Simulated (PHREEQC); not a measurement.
Predominance of Ca at 25 °C: total Ca 2e-06 mol/kgw, Cl 0.0069, in an inert sodium salt; pH is set by adding NaOH or an inert acid, and the ionic strength runs from 0.031 to 0.35 mol/kgw over the map. No CO2 enters from the air. The second axis is log10 of total P in mol/kgw; Ca is present as Ca, under 0.21 atm of O2. Only these solids could form: Portlandite, Hydroxyapatite.  Each point names the form that holds most of the Ca.

Equilibrium calculation in PHREEQC: ion-association model, wateq4f.dat.

```
log total P | pH from 1 to 9 in steps of 0.5
  -1.2 | a  a  a  a  a  a  a  a  a  a  a  a  b  b  b  c  c
  -1.7 | a  a  a  a  a  a  a  a  a  a  a  a  a  b  b  b  c
  -2.2 | a  a  a  a  a  a  a  a  a  a  a  a  a  a  a  a  c
  -2.7 | a  a  a  a  a  a  a  a  a  a  a  a  a  a  a  a  a
  -3.2 | a  a  a  a  a  a  a  a  a  a  a  a  a  a  a  a  a
  -3.7 | a  a  a  a  a  a  a  a  a  a  a  a  a  a  a  a  a
  -4.2 | a  a  a  a  a  a  a  a  a  a  a  a  a  a  a  a  a
  -4.7 | a  a  a  a  a  a  a  a  a  a  a  a  a  a  a  a  a
  -5.2 | a  a  a  a  a  a  a  a  a  a  a  a  a  a  a  a  a
  -5.7 | a  a  a  a  a  a  a  a  a  a  a  a  a  a  a  a  a
  -6.2 | a  a  a  a  a  a  a  a  a  a  a  a  a  a  a  a  a
  -6.7 | a  a  a  a  a  a  a  a  a  a  a  a  a  a  a  a  a
  -7.2 | a  a  a  a  a  a  a  a  a  a  a  a  a  a  a  a  a
```

Key: a = Ca+2, b = CaHPO4 (aq), c = CaPO4-.

Phases and species missing from the database can't appear, and slow reactions may keep a real system off this map. H3PO4, which wateq4f.dat lacks, is added to it with the constant of phreeqc.dat.
